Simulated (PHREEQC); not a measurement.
Part of a PHREEQC output (ion-association model, wateq4f.dat) (species under 1e-09 mol/kgw left out):

```
Initial solution 1.

-----------------------------Solution composition------------------------------

	Elements           Molality       Moles

	Cl                2.500e-03   2.500e-03
	Cu(2)             7.800e-05   7.800e-05
	S(6)              7.800e-05   7.800e-05

----------------------------Description of solution----------------------------

                                       pH  =   2.627      Charge balance
                                       pe  =   4.000
                        Activity of water  =   1.000
                 Ionic strength (mol/kgw)  =   2.786e-03
                       Mass of water (kg)  =   1.000e+00
                 Total alkalinity (eq/kg)  =  -2.500e-03
                       Temperature (°C)  =  20.00
                  Electrical balance (eq)  =   1.177e-14
 Percent error, 100*(Cat-|An|)/(Cat+|An|)  =   0.00
                               Iterations  =  10
                                  Total H  = 1.110149e+02
                                  Total O  = 5.550653e+01

----------------------------Distribution of species----------------------------

                                               Log       Log       Log    mole V
   Species          Molality    Activity  Molality  Activity     Gamma  cm³/mol

   H+              2.489e-03   2.360e-03    -2.604    -2.627    -0.023      0.00
   H2O             5.551e+01   9.999e-01     1.744    -0.000     0.000     18.05
Cl            2.500e-03
   Cl-             2.500e-03   2.359e-03    -2.602    -2.627    -0.025     (0)
   CuCl+           3.233e-07   3.052e-07    -6.490    -6.515    -0.025     (0)
Cu(2)         7.800e-05
   Cu+2            7.704e-05   6.165e-05    -4.113    -4.210    -0.097     (0)
   CuSO4           6.381e-07   6.385e-07    -6.195    -6.195     0.000     (0)
   CuCl+           3.233e-07   3.052e-07    -6.490    -6.515    -0.025     (0)
S(6)          7.800e-05
   SO4-2           6.589e-05   5.254e-05    -4.181    -4.280    -0.098     (0)
   HSO4-           1.147e-05   1.083e-05    -4.941    -4.965    -0.025     (0)
   CuSO4           6.381e-07   6.385e-07    -6.195    -6.195     0.000     (0)

------------------------------Saturation indices-------------------------------

  Phase               SI** log IAP   log K(293 K,   1 atm)

  Antlerite       -14.69     -6.40    8.29  Cu3(OH)4SO4
  Atacamite       -10.74     -3.17    7.57  Cu2(OH)3Cl
  Brochantite     -20.70     -5.36   15.34  Cu4(OH)6SO4
  Chalcanthite     -5.83     -8.49   -2.66  CuSO4:5H2O
  Cu(OH)2          -7.79      1.04    8.83  Cu(OH)2
  CuOCuSO4        -19.42     -7.45   11.97  CuO:CuSO4
  CuSO4           -11.73     -8.49    3.24  CuSO4
  H2(g)           -13.25    -16.38   -3.13  H2
  H2O(g)           -1.64     -0.00    1.64  H2O
  Langite         -22.64     -5.36   17.29  Cu4(OH)6SO4:H2O
  Melanothallite  -13.35     -9.46    3.88  CuCl2
  O2(g)           -58.40    -61.26   -2.85  O2
  Tenorite         -6.77      1.04    7.81  CuO

**For a gas, SI = log10(fugacity). Fugacity = pressure * phi / 1 atm.
  For ideal gases, phi = 1.
```

Q: What share of the S does its main species hold, and what mean charge does dissolved S carry?

A: SO4-2 holds 84 % of the S; over all its species the charge per S is -1.84.

No solid was allowed to form. Rows of some solids may be left out of the saturation table. The pe isn't typed and stays at its default of 4, so the indices of metals, sulfur and redox gases mean little.
